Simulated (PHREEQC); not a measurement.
PHREEQC input (ion-association model, phreeqc.dat):

```
SOLUTION 1
  temp 25
  units mol/kgw
  pH 7 charge
  C(4) 0.082
  K 0.164
  B 4.05e-05
END
```

Output (species under 1e-10 mol/kgw left out):

```
Initial solution 1.

-----------------------------Solution composition------------------------------

	Elements           Molality       Moles

	B                 4.050e-05   4.050e-05
	C(4)              8.200e-02   8.200e-02
	K                 1.640e-01   1.640e-01

----------------------------Description of solution----------------------------

                                       pH  =  11.327      Charge balance
                                       pe  =   4.000
    Specific Conductance (µS/cm,  25°C)  = 16701
                        Density (g/cm³)  =   1.00706
                               Volume (L)  =   1.00430
                        Activity of water  =   0.996
                 Ionic strength (mol/kgw)  =   2.429e-01
                       Mass of water (kg)  =   1.000e+00
                 Total alkalinity (eq/kg)  =   1.640e-01
                       Total CO2 (mol/kg)  =   8.200e-02
                       Temperature (°C)  =  25.00
                  Electrical balance (eq)  =   1.362e-16
 Percent error, 100*(Cat-|An|)/(Cat+|An|)  =   0.00
                               Iterations  =   9
                                  Total H  = 1.110187e+02
                                  Total O  = 5.575543e+01

----------------------------Distribution of species----------------------------

                                               Log       Log       Log    mole V
   Species          Molality    Activity  Molality  Activity     Gamma  cm³/mol

   OH-             3.096e-03   2.140e-03    -2.509    -2.670    -0.160     -3.41
   H2O             5.551e+01   9.958e-01     1.744    -0.002     0.000     18.07
B             4.050e-05
   H2BO3-          4.027e-05   2.977e-05    -4.395    -4.526    -0.131     (0)
   H3BO3           2.304e-07   2.437e-07    -6.637    -6.613     0.024     39.23
C(4)          8.200e-02
   CO3-2           7.886e-02   2.293e-02    -1.103    -1.640    -0.536     -3.42
   HCO3-           3.136e-03   2.303e-03    -2.504    -2.638    -0.134     25.68
   CO2             2.316e-08   2.449e-08    -7.635    -7.611     0.024     34.43
K             1.640e-01
   K+              1.640e-01   1.143e-01    -0.785    -0.942    -0.157      9.38

------------------------------Saturation indices-------------------------------

  Phase               SI** log IAP   log K(298 K,   1 atm)

  CO2(g)           -6.14     -7.61   -1.47  CO2
  H2(g)           -30.70    -33.80   -3.10  H2
  H2O(g)           -1.50     -0.00    1.50  H2O
  O2(g)           -21.88    -24.78   -2.89  O2

**For a gas, SI = log10(fugacity). Fugacity = pressure * phi / 1 atm.
  For ideal gases, phi = 1.
```

Precipitation was switched off in this run. Rows of some solids may be left out of the saturation table. The pe isn't typed and stays at its default of 4, so the indices of metals, sulfur and redox gases mean little.
